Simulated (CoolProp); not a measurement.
A single-stage vapour-compression cycle with the fluid: evaporating at 318.15 K (dew point), condensing at 384.15 K (bubble point), superheat 8 K, subcooling 5 K, compressor efficiency 0.85, no pressure losses. The same conditions are run with several fluids, on thermodynamics alone (safety and materials aside).

The numbers come from the reference Helmholtz-energy equation of state of each fluid (R1234ze(Z): Akasaka 2019; n-perfluorohexane: Gao 2022; acetone: Lemmon 2006; isobutene: Lemmon 2005; R245ca: Zhou 2016; 1-butene: Lemmon 2005) in CoolProp.

```
fluid              cooling COP  pressure ratio  discharge temperature (K)  refrigerating effect (kJ/kg)  volumetric capacity (kJ/m³)
-----------------  -----------  --------------  -------------------------  ----------------------------  ---------------------------
R1234ze(Z)                2.80            5.03                      392.9                           112                         1760
n-perfluorohexane         1.72               …                      384.2                          25.7                          221
acetone                   3.42               …                      411.4                           385                          585
isobutene                    …            4.19                      389.7                             …                         2290
R245ca                    2.83               …                      384.1                           110                         1180
1-butene                     …            4.19                          …                             …                         2300
```

Q: Complete the blanks.

A: 
- n-perfluorohexane, pressure ratio: 7.06
- acetone, pressure ratio: 7.16
- isobutene, cooling COP: 2.63
- isobutene, refrigerating effect (kJ/kg): 182
- R245ca, pressure ratio: 5.80
- 1-butene, cooling COP: 2.68
- 1-butene, discharge temperature (K): 391.1
- 1-butene, refrigerating effect (kJ/kg): 188

The compression ends wet for: n-perfluorohexane; R245ca.
